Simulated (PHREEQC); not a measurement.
Part of a PHREEQC output (ion-association model, wateq4f.dat) (species under 1e-09 mol/kgw left out):

```
Initial solution 1.

-----------------------------Solution composition------------------------------

	Elements           Molality       Moles

	Cl                9.600e-02   9.600e-02
	Mg                4.400e-02   4.400e-02
	Na                8.000e-03   8.000e-03
	S(6)              1.700e-03   1.700e-03

----------------------------Description of solution----------------------------

                                       pH  =   2.584      Charge balance
                                       pe  =   4.000
                        Activity of water  =   0.997
                 Ionic strength (mol/kgw)  =   1.402e-01
                       Mass of water (kg)  =   1.000e+00
                 Total alkalinity (eq/kg)  =  -3.400e-03
                       Temperature (°C)  =  70.00
                  Electrical balance (eq)  =   2.114e-17
 Percent error, 100*(Cat-|An|)/(Cat+|An|)  =   0.00
                               Iterations  =   8
                                  Total H  = 1.110158e+02
                                  Total O  = 5.551302e+01

----------------------------Distribution of species----------------------------

                                               Log       Log       Log    mole V
   Species          Molality    Activity  Molality  Activity     Gamma  cm³/mol

   H+              3.266e-03   2.607e-03    -2.486    -2.584    -0.098      0.00
   H2O             5.551e+01   9.974e-01     1.744    -0.001     0.000     18.43
Cl            9.600e-02
   Cl-             9.600e-02   6.907e-02    -1.018    -1.161    -0.143     (0)
Mg            4.400e-02
   Mg+2            4.286e-02   1.466e-02    -1.368    -1.834    -0.466     (0)
   MgSO4           1.145e-03   1.182e-03    -2.941    -2.927     0.014     (0)
Na            8.000e-03
   Na+             7.994e-03   5.947e-03    -2.097    -2.226    -0.128     (0)
   NaSO4-          6.392e-06   4.800e-06    -5.194    -5.319    -0.124     (0)
S(6)          1.700e-03
   MgSO4           1.145e-03   1.182e-03    -2.941    -2.927     0.014     (0)
   SO4-2           4.148e-04   1.257e-04    -3.382    -3.901    -0.519     (0)
   HSO4-           1.339e-04   9.847e-05    -3.873    -4.007    -0.133     (0)
   NaSO4-          6.392e-06   4.800e-06    -5.194    -5.319    -0.124     (0)

------------------------------Saturation indices-------------------------------

  Phase               SI** log IAP   log K(343 K,   1 atm)

  Brucite         -10.90      3.33   14.24  Mg(OH)2
  Epsomite         -3.87     -5.74   -1.87  MgSO4:7H2O
  H2(g)           -13.17    -16.49   -3.32  H2
  H2O(g)           -0.50     -0.00    0.50  H2O
  Halite           -5.06     -3.39    1.67  NaCl
  Mirabilite       -9.07     -8.36    0.71  Na2SO4:10H2O
  O2(g)           -43.70    -46.79   -3.09  O2
  Thenardite       -8.12     -8.35   -0.23  Na2SO4

**For a gas, SI = log10(fugacity). Fugacity = pressure * phi / 1 atm.
  For ideal gases, phi = 1.
```

**Question.** What share of the S does its main species hold, and what mean charge does dissolved S carry?

**Answer.** MgSO4 holds 67 % of the S; over all its species the charge per S is -0.57.

Precipitation was switched off in this run. At this temperature some constants are extrapolated from 25 °C, and those without enthalpy data are left unchanged. Rows of some solids may be left out of the saturation table. The pe isn't typed and stays at its default of 4, so the indices of metals, sulfur and redox gases mean little. Solids whose constants lack an enthalpy keep their 25 °C log K in the table.
